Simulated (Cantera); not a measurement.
An isothermal, constant-pressure homogeneous reactor starts with C₂H₄ : O₂ : N₂ = 0.0027 : 0.03 : 1 (molar parts), equivalence ratio 0.27, at 1500 K and 160000 Pa.

Detailed kinetics in Cantera: GRI-Mech 3.0 (53 species, 325 reactions). GRI-Mech 3.0 was tuned for natural gas; its chemistry of ethylene as a main component is partial and can be far from experiment.

One state of this run: x C₂H₄ = <1e-12; x O₂ = 0.0212; x H₂O = 0.00522; x NO₂ = 4.68e-9; x CH₂ = <1e-12; x O = 4.70e-7; x H₂O₂ = 2.00e-10. x: mole fraction; the columns are a selection and need not sum to one.

**Question.** Which value of t (s) does it belong to?
A) 0.000200
B) 0.000632
C) 2.00
D) 0.0200

**Answer.** C, 2.00
